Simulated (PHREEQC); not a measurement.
PHREEQC input (ion-association model, wateq4f.dat):

```
SOLUTION 1
  temp 25
  units mol/kgw
  pH 7 charge
  N(-3) 0.0012
  Si 2e-06
  F 1.2e-05
END
```

Output (species under 1e-08 mol/kgw left out):

```
Initial solution 1.

-----------------------------Solution composition------------------------------

	Elements           Molality       Moles

	F                 1.200e-05   1.200e-05
	N(-3)             1.200e-03   1.200e-03
	Si                2.000e-06   2.000e-06

----------------------------Description of solution----------------------------

                                       pH  =  10.113      Charge balance
                                       pe  =   4.000
                        Activity of water  =   1.000
                 Ionic strength (mol/kgw)  =   1.449e-04
                       Mass of water (kg)  =   1.000e+00
                 Total alkalinity (eq/kg)  =   1.188e-03
                       Temperature (°C)  =  25.00
                  Electrical balance (eq)  =  -1.762e-18
 Percent error, 100*(Cat-|An|)/(Cat+|An|)  =  -0.00
                               Iterations  =   7
                                  Total H  = 1.110163e+02
                                  Total O  = 5.550636e+01

----------------------------Distribution of species----------------------------

                                               Log       Log       Log    mole V
   Species          Molality    Activity  Molality  Activity     Gamma  cm³/mol

   OH-             1.316e-04   1.297e-04    -3.881    -3.887    -0.006     (0)
   H2O             5.551e+01   1.000e+00     1.744    -0.000     0.000     18.07
F             1.200e-05
   F-              1.200e-05   1.183e-05    -4.921    -4.927    -0.006     (0)
N(-3)         1.200e-03
   NH3             1.055e-03   1.055e-03    -2.977    -2.977     0.000     (0)
   NH4+            1.449e-04   1.429e-04    -3.839    -3.845    -0.006     (0)
Si            2.000e-06
   H3SiO4-         1.318e-06   1.300e-06    -5.880    -5.886    -0.006     (0)
   H4SiO4          6.804e-07   6.804e-07    -6.167    -6.167     0.000     (0)

------------------------------Saturation indices-------------------------------

  Phase               SI** log IAP   log K(298 K,   1 atm)

  Chalcedony       -2.62     -6.17   -3.55  SiO2
  Cristobalite     -2.58     -6.17   -3.59  SiO2
  H2(g)           -28.23    -31.38   -3.15  H2
  H2O(g)           -1.51     -0.00    1.51  H2O
  NH3(g)           -4.75     -2.98    1.77  NH3
  O2(g)           -26.74    -29.63   -2.89  O2
  Quartz           -2.19     -6.17   -3.98  SiO2
  Silicagel        -3.15     -6.17   -3.02  SiO2
  SiO2(a)          -3.46     -6.17   -2.71  SiO2

**For a gas, SI = log10(fugacity). Fugacity = pressure * phi / 1 atm.
  For ideal gases, phi = 1.
```

This is a speciation only: nothing precipitates in the calculation. Complexes and solids missing from the database can't appear. SiF6-2 is the database's only silicon fluoride. Rows of some solids may be left out of the saturation table. The pe isn't typed and stays at its default of 4, so the indices of metals, sulfur and redox gases mean little.
